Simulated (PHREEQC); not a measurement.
Part of a PHREEQC output (ion-association model, wateq4f.dat) (species under 1e-09 mol/kgw left out):

```
Initial solution 1.

-----------------------------Solution composition------------------------------

	Elements           Molality       Moles

	C(4)              1.000e-02   1.000e-02
	K                 1.600e-03   1.600e-03
	Na                2.200e-01   2.200e-01
	P                 1.600e-03   1.600e-03
	Si                3.800e-07   3.800e-07

----------------------------Description of solution----------------------------

                                       pH  =  13.689      Charge balance
                                       pe  =   4.000
                        Activity of water  =   0.993
                 Ionic strength (mol/kgw)  =   2.293e-01
                       Mass of water (kg)  =   1.000e+00
                 Total alkalinity (eq/kg)  =   2.200e-01
                       Total CO2 (mol/kg)  =   1.000e-02
                       Temperature (°C)  =   9.70
                  Electrical balance (eq)  =  -1.240e-16
 Percent error, 100*(Cat-|An|)/(Cat+|An|)  =  -0.00
                               Iterations  =  13
                                  Total H  = 1.112093e+02
                                  Total O  = 5.573944e+01

----------------------------Distribution of species----------------------------

                                               Log       Log       Log    mole V
   Species          Molality    Activity  Molality  Activity     Gamma  cm³/mol

   OH-             1.968e-01   1.380e-01    -0.706    -0.860    -0.154     (0)
   H2O             5.551e+01   9.927e-01     1.744    -0.003     0.000     18.02
C(4)          1.000e-02
   CO3-2           6.480e-03   1.970e-03    -2.188    -2.706    -0.517     (0)
   NaCO3-          3.519e-03   2.613e-03    -2.454    -2.583    -0.129     (0)
   HCO3-           1.686e-06   1.252e-06    -5.773    -5.902    -0.129     (0)
   NaHCO3          1.073e-07   1.131e-07    -6.969    -6.947     0.023     (0)
K             1.600e-03
   K+              1.600e-03   1.131e-03    -2.796    -2.947    -0.151     (0)
   KHPO4-          1.834e-08   1.362e-08    -7.737    -7.866    -0.129     (0)
Na            2.200e-01
   Na+             2.165e-01   1.607e-01    -0.665    -0.794    -0.129     (0)
   NaCO3-          3.519e-03   2.613e-03    -2.454    -2.583    -0.129     (0)
   NaHPO4-         2.605e-06   1.934e-06    -5.584    -5.713    -0.129     (0)
   NaHCO3          1.073e-07   1.131e-07    -6.969    -6.947     0.023     (0)
P             1.600e-03
   PO4-3           1.576e-03   9.846e-05    -2.802    -4.007    -1.204     (0)
   HPO4-2          2.118e-05   6.175e-06    -4.674    -5.209    -0.535     (0)
   NaHPO4-         2.605e-06   1.934e-06    -5.584    -5.713    -0.129     (0)
   KHPO4-          1.834e-08   1.362e-08    -7.737    -7.866    -0.129     (0)
Si            3.800e-07
   H2SiO4-2        2.749e-07   8.356e-08    -6.561    -7.078    -0.517     (0)
   H3SiO4-         1.051e-07   7.499e-08    -6.978    -7.125    -0.147     (0)

------------------------------Saturation indices-------------------------------

  Phase               SI** log IAP   log K(282 K,   1 atm)

  Chalcedony       -6.98    -10.72   -3.74  SiO2
  CO2(g)          -11.86    -13.12   -1.26  CO2
  Cristobalite     -6.91    -10.72   -3.81  SiO2
  H2(g)           -35.38    -38.46   -3.08  H2
  H2O(g)           -1.93     -0.00    1.93  H2O
  Nahcolite        -6.00     -6.70   -0.70  NaHCO3
  Natron           -2.39     -4.33   -1.94  Na2CO3:10H2O
  O2(g)           -17.91    -20.68   -2.76  O2
  Quartz           -6.50    -10.72   -4.22  SiO2
  Silicagel        -7.53    -10.72   -3.19  SiO2
  SiO2(a)          -7.88    -10.72   -2.84  SiO2
  Thermonatrite    -4.53     -4.30    0.24  Na2CO3:H2O
  Trona           -10.92    -11.00   -0.08  NaHCO3:Na2CO3:2H2O

**For a gas, SI = log10(fugacity). Fugacity = pressure * phi / 1 atm.
  For ideal gases, phi = 1.
```

Q: What share of the C does its main species hold, and what mean charge does dissolved C carry?

A: CO3-2 holds 65 % of the C; over all its species the charge per C is -1.65.

Precipitation was switched off in this run. H3PO4, which wateq4f.dat lacks, is added to it with the constant of phreeqc.dat. Away from 25 °C the constants follow the database's enthalpies or fits; those with neither stay at their 25 °C values. Rows of some solids may be left out of the saturation table. The pe isn't typed and stays at its default of 4, so the indices of metals, sulfur and redox gases mean little. Solids whose constants lack an enthalpy keep their 25 °C log K in the table.
